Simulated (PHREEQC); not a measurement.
A solution holds 1.5 mol HCl, 0.11 mol Li2SO4 and 0.0063 mol MgSO4 per kg of water, at 32 °C. Closed to the air; pH follows from the charge balance.

Model: ion-association model, wateq4f.dat, run in PHREEQC.

| quantity | before | after |
|---|---|---|
| pH | -0.01 | 0.01 |
| ionic strength (mol/kgw) | 1.63 | 1.62 |
| HSO4- (mol/kgw) | 0.111 | 0.114 |
| Mg+2 (mol/kgw) | 0.00607 | 0.00614 |
| SO4-2 (mol/kgw) | 0.00468 | 0.00161 |
| LiSO4- (mol/kgw) | 0.000579 | 0.000169 |
| SI of Epsomite (MgSO4:7H2O) | -4.01 | -4.89 |
| SI of Brucite (Mg(OH)2) | -19.13 | -16.53 |

Problem. Name the change that produced these shifts.
(A) temperature from 32 to 55 °C
(B) temperature from 32 to 5 °C
(C) temperature from 32 to 80 °C
(D) MgSO4 from 0.0063 to 0.0315 mol/kgw

Solution. C, temperature from 32 to 80 °C

This is a speciation only: nothing precipitates in the calculation. The ionic strength passes 0.7 mol/kgw, the rough limit of the ion-association models, in every such run. At this temperature some constants are extrapolated from 25 °C, and those without enthalpy data are left unchanged.
